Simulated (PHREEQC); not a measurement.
Part of a PHREEQC output (ion-association model, wateq4f.dat) (species under 1e-09 mol/kgw left out):

```
Initial solution 1.

-----------------------------Solution composition------------------------------

	Elements           Molality       Moles

	B                 1.700e-01   1.700e-01
	Cl                1.100e-02   1.100e-02
	F                 7.992e-01   7.992e-01
	N(-3)             5.600e-03   5.600e-03
	Si                1.800e-02   1.800e-02

----------------------------Description of solution----------------------------

                                       pH  =   0.791      Charge balance
                                       pe  =   4.000
                        Activity of water  =   0.992
                 Ionic strength (mol/kgw)  =   2.301e-01
                       Mass of water (kg)  =   1.000e+00
                 Total alkalinity (eq/kg)  =  -8.046e-01
                       Temperature (°C)  =  55.00
                  Electrical balance (eq)  =  -3.216e-12
 Percent error, 100*(Cat-|An|)/(Cat+|An|)  =  -0.00
                               Iterations  =  11
                                  Total H  = 1.112931e+02
                                  Total O  = 5.552405e+01

----------------------------Distribution of species----------------------------

                                               Log       Log       Log    mole V
   Species          Molality    Activity  Molality  Activity     Gamma  cm³/mol

   H+              2.068e-01   1.619e-01    -0.685    -0.791    -0.106      0.00
   H2O             5.551e+01   9.924e-01     1.744    -0.003     0.000     18.28
B             1.700e-01
   BF4-            1.621e-01   1.058e-01    -0.790    -0.975    -0.185     (0)
   H3BO3           4.313e-03   4.548e-03    -2.365    -2.342     0.023     (0)
   BF3OH-          3.232e-03   2.111e-03    -2.491    -2.676    -0.185     (0)
   BF2(OH)2-       3.804e-04   2.484e-04    -3.420    -3.605    -0.185     (0)
   BF(OH)3-        2.884e-07   1.884e-07    -6.540    -6.725    -0.185     (0)
Cl            1.100e-02
   Cl-             1.100e-02   7.564e-03    -1.959    -2.121    -0.163     (0)
F             7.992e-01
   BF4-            1.621e-01   1.058e-01    -0.790    -0.975    -0.185     (0)
   HF              3.186e-02   3.360e-02    -1.497    -1.474     0.023     (0)
   SiF6-2          1.778e-02   4.721e-03    -1.750    -2.326    -0.576     (0)
   BF3OH-          3.232e-03   2.111e-03    -2.491    -2.676    -0.185     (0)
   H2F2            8.912e-04   9.397e-04    -3.050    -3.027     0.023     (0)
   BF2(OH)2-       3.804e-04   2.484e-04    -3.420    -3.605    -0.185     (0)
   F-              1.146e-04   7.820e-05    -3.941    -4.107    -0.166     (0)
   HF2-            1.685e-05   1.150e-05    -4.773    -4.939    -0.166     (0)
   BF(OH)3-        2.884e-07   1.884e-07    -6.540    -6.725    -0.185     (0)
N(-3)         5.600e-03
   NH4+            5.600e-03   4.077e-03    -2.252    -2.390    -0.138     (0)
Si            1.800e-02
   SiF6-2          1.778e-02   4.721e-03    -1.750    -2.326    -0.576     (0)
   H4SiO4          2.245e-04   2.367e-04    -3.649    -3.626     0.023     (0)

------------------------------Saturation indices-------------------------------

  Phase               SI** log IAP   log K(328 K,   1 atm)

  Chalcedony       -0.38     -3.62   -3.23  SiO2
  Cristobalite     -0.40     -3.62   -3.22  SiO2
  H2(g)            -9.58    -12.85   -3.27  H2
  H2O(g)           -0.81     -0.00    0.80  H2O
  NH3(g)          -11.23    -10.01    1.22  NH3
  O2(g)           -54.84    -57.89   -3.05  O2
  Quartz           -0.04     -3.62   -3.58  SiO2
  Silicagel        -0.90     -3.62   -2.72  SiO2
  SiO2(a)          -1.13     -3.62   -2.49  SiO2

**For a gas, SI = log10(fugacity). Fugacity = pressure * phi / 1 atm.
  For ideal gases, phi = 1.
```

Question: What share of the B does its main species hold, and what mean charge does dissolved B carry?

Answer: BF4- holds 95 % of the B; over all its species the charge per B is -0.97.

Precipitation was switched off in this run. Away from 25 °C the constants follow the database's enthalpies or fits; those with neither stay at their 25 °C values. SiF6-2 is the database's only silicon fluoride. Real BF4- forms and hydrolyses slowly; the run takes it at equilibrium. Rows of some solids may be left out of the saturation table. The pe isn't typed and stays at its default of 4, so the indices of metals, sulfur and redox gases mean little. Solids whose constants lack an enthalpy keep their 25 °C log K in the table.
